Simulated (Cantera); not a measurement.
Mixture: 4.16 % C2H4, 20.1 % O2, 75.7 % N2, equivalence ratio 0.62, at 18800 Torr, adiabatic and at constant volume. Ignition delay is the time to a rise of 400 K.

Cantera simulation using GRI-Mech 3.0 (53 species, 325 reactions); the numbers are that mechanism's predictions, not measurements. GRI-Mech 3.0 was tuned for natural gas; its chemistry of ethylene as a main component is partial and can be far from experiment. The pressure lies above the range GRI-Mech 3.0 was tuned for (to about 10 atm).

Q: Predict: delay at 1098 K; delay at 1298 K; delay at 1498 K; delay at 1698 K; delay at 1898 K; apparent activation energy between 1698 and 1898 K.

A: 
```json
{
 "delay at 1098 K": "7.65 ms",
 "delay at 1298 K": "0.152 ms",
 "delay at 1498 K": "5.33 µs",
 "delay at 1698 K": "1.17 µs",
 "delay at 1898 K": "0.544 µs",
 "apparent activation energy between 1698 and 1898 K": "100 kJ/mol"
}
```
